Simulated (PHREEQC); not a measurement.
PHREEQC input (ion-association model, phreeqc.dat):

```
SOLUTION 1
  temp 25
  units mmol/kgw
  pH 7 charge
  S(6) 41.1
  Zn 33
  Cl 30
  Cu(2) 15
END
```

Output (species under 1e-08 mol/kgw left out):

```
Initial solution 1.

-----------------------------Solution composition------------------------------

	Elements           Molality       Moles

	Cl                3.000e-02   3.000e-02
	Cu(2)             1.500e-02   1.500e-02
	S(6)              4.110e-02   4.110e-02
	Zn                3.300e-02   3.300e-02

----------------------------Description of solution----------------------------

                                       pH  =   2.088      Charge balance
                                       pe  =   4.000
    Specific Conductance (µS/cm,  25°C)  = 9087
                        Density (g/cm³)  =   1.00462
                               Volume (L)  =   1.00350
                        Activity of water  =   0.998
                 Ionic strength (mol/kgw)  =   1.226e-01
                       Mass of water (kg)  =   1.000e+00
                 Total alkalinity (eq/kg)  =  -1.620e-02
                       Temperature (°C)  =  25.00
                  Electrical balance (eq)  =  -3.030e-13
 Percent error, 100*(Cat-|An|)/(Cat+|An|)  =  -0.00
                               Iterations  =   8
                                  Total H  = 1.110286e+02
                                  Total O  = 5.567062e+01

----------------------------Distribution of species----------------------------

                                               Log       Log       Log    mole V
   Species          Molality    Activity  Molality  Activity     Gamma  cm³/mol

   H+              9.988e-03   8.161e-03    -2.001    -2.088    -0.088      0.00
   H2O             5.551e+01   9.981e-01     1.744    -0.001     0.000     18.07
Cl            3.000e-02
   Cl-             2.910e-02   2.188e-02    -1.536    -1.660    -0.124     18.37
   ZnCl+           5.734e-04   4.326e-04    -3.242    -3.364    -0.122    -14.14
   CuCl+           2.985e-04   2.252e-04    -3.525    -3.647    -0.122      0.99
   ZnCl2           9.636e-06   9.912e-06    -5.016    -5.004     0.012    102.03
   CuCl2           2.573e-06   2.646e-06    -5.590    -5.577     0.012     31.02
   ZnCl3-          3.225e-07   2.433e-07    -6.491    -6.614    -0.122     16.34
Cu(2)         1.500e-02
   Cu+2            1.012e-02   3.825e-03    -1.995    -2.417    -0.423    -25.90
   CuSO4           4.577e-03   4.708e-03    -2.339    -2.327     0.012     13.09
   CuCl+           2.985e-04   2.252e-04    -3.525    -3.647    -0.122      0.99
   CuCl2           2.573e-06   2.646e-06    -5.590    -5.577     0.012     31.02
S(6)          4.110e-02
   SO4-2           1.732e-02   6.028e-03    -1.761    -2.220    -0.458     15.71
   ZnSO4           1.009e-02   1.038e-02    -1.996    -1.984     0.012     21.71
   HSO4-           6.212e-03   4.783e-03    -2.207    -2.320    -0.114     40.57
   CuSO4           4.577e-03   4.708e-03    -2.339    -2.327     0.012     13.09
   Zn(SO4)2-2      1.447e-03   5.087e-04    -2.839    -3.294    -0.454    -11.03
Zn            3.300e-02
   Zn+2            2.088e-02   7.347e-03    -1.680    -2.134    -0.454    -24.63
   ZnSO4           1.009e-02   1.038e-02    -1.996    -1.984     0.012     21.71
   Zn(SO4)2-2      1.447e-03   5.087e-04    -2.839    -3.294    -0.454    -11.03
   ZnCl+           5.734e-04   4.326e-04    -3.242    -3.364    -0.122    -14.14
   ZnCl2           9.636e-06   9.912e-06    -5.016    -5.004     0.012    102.03
   ZnCl3-          3.225e-07   2.433e-07    -6.491    -6.614    -0.122     16.34

------------------------------Saturation indices-------------------------------

  Phase               SI** log IAP   log K(298 K,   1 atm)

  H2(g)           -12.23    -15.33   -3.10  H2
  H2O(g)           -1.50     -0.00    1.50  H2O
  O2(g)           -58.84    -61.73   -2.89  O2
  Zn(OH)2(e)       -9.46      2.04   11.50  Zn(OH)2

**For a gas, SI = log10(fugacity). Fugacity = pressure * phi / 1 atm.
  For ideal gases, phi = 1.
```

Precipitation was switched off in this run. Species that the database lacks are ignored. Rows of some solids may be left out of the saturation table. The pe isn't typed and stays at its default of 4, so the indices of metals, sulfur and redox gases mean little. The printed conductance leaves out ions that have no diffusion coefficient in the database.
